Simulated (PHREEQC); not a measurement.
Part of a PHREEQC output (ion-association model, phreeqc.dat) (species under 1e-09 mol/kgw left out):

```
Initial solution 1.

-----------------------------Solution composition------------------------------

	Elements           Molality       Moles

	Cl                1.400e-01   1.400e-01
	Na                7.400e-04   7.400e-04
	S(6)              4.637e-02   4.637e-02
	Zn                4.600e-02   4.600e-02

----------------------------Description of solution----------------------------

                                       pH  =   1.056      Charge balance
                                       pe  =   4.000
    Specific Conductance (µS/cm,  20°C)  = 38012
                        Density (g/cm³)  =   1.00769
                               Volume (L)  =   1.00485
                        Activity of water  =   0.994
                 Ionic strength (mol/kgw)  =   2.335e-01
                       Mass of water (kg)  =   1.000e+00
                 Total alkalinity (eq/kg)  =  -1.400e-01
                       Temperature (°C)  =  20.00
                  Electrical balance (eq)  =   2.040e-10
 Percent error, 100*(Cat-|An|)/(Cat+|An|)  =   0.00
                               Iterations  =  11
                                  Total H  = 1.111524e+02
                                  Total O  = 5.569170e+01

----------------------------Distribution of species----------------------------

                                               Log       Log       Log    mole V
   Species          Molality    Activity  Molality  Activity     Gamma  cm³/mol

   H+              1.109e-01   8.794e-02    -0.955    -1.056    -0.101      0.00
   H2O             5.551e+01   9.943e-01     1.744    -0.002     0.000     18.05
Cl            1.400e-01
   Cl-             1.365e-01   9.636e-02    -0.865    -1.016    -0.151     18.31
   ZnCl+           3.005e-03   2.129e-03    -2.522    -2.672    -0.150    -19.72
   ZnCl2           1.995e-04   2.105e-04    -3.700    -3.677     0.023    112.53
   ZnCl3-          3.115e-05   2.207e-05    -4.507    -4.656    -0.150     15.06
   ZnCl4-2         3.596e-06   1.024e-06    -5.444    -5.990    -0.546    146.76
Na            7.400e-04
   Na+             7.300e-04   5.420e-04    -3.137    -3.266    -0.129     -1.15
   NaSO4-          1.001e-05   7.392e-06    -4.999    -5.131    -0.132     17.96
S(6)          4.637e-02
   HSO4-           2.909e-02   2.160e-02    -1.536    -1.666    -0.129     40.30
   SO4-2           1.009e-02   2.811e-03    -1.996    -2.551    -0.555     15.43
   ZnSO4           6.168e-03   6.509e-03    -2.210    -2.186     0.023     22.58
   Zn(SO4)2-2      5.089e-04   1.546e-04    -3.293    -3.811    -0.517    -14.02
   NaSO4-          1.001e-05   7.392e-06    -4.999    -5.131    -0.132     17.96
Zn            4.600e-02
   Zn+2            3.608e-02   1.027e-02    -1.443    -1.988    -0.546    -24.14
   ZnSO4           6.168e-03   6.509e-03    -2.210    -2.186     0.023     22.58
   ZnCl+           3.005e-03   2.129e-03    -2.522    -2.672    -0.150    -19.72
   Zn(SO4)2-2      5.089e-04   1.546e-04    -3.293    -3.811    -0.517    -14.02
   ZnCl2           1.995e-04   2.105e-04    -3.700    -3.677     0.023    112.53
   ZnCl3-          3.115e-05   2.207e-05    -4.507    -4.656    -0.150     15.06
   ZnCl4-2         3.596e-06   1.024e-06    -5.444    -5.990    -0.546    146.76

------------------------------Saturation indices-------------------------------

  Phase               SI** log IAP   log K(293 K,   1 atm)

  H2(g)           -10.15    -13.24   -3.09  H2
  H2O(g)           -1.64     -0.00    1.63  H2O
  Halite           -5.85     -4.28    1.57  NaCl
  O2(g)           -64.69    -67.55   -2.85  O2
  Zn(OH)2(e)      -11.38      0.12   11.50  Zn(OH)2

**For a gas, SI = log10(fugacity). Fugacity = pressure * phi / 1 atm.
  For ideal gases, phi = 1.
```

**Question.** What share of the S does its main species hold, and what mean charge does dissolved S carry?

**Answer.** HSO4- holds 63 % of the S; over all its species the charge per S is -1.08.

This is a speciation only: nothing precipitates in the calculation. Species that the database lacks are ignored. Rows of some solids may be left out of the saturation table. The pe isn't typed and stays at its default of 4, so the indices of metals, sulfur and redox gases mean little.
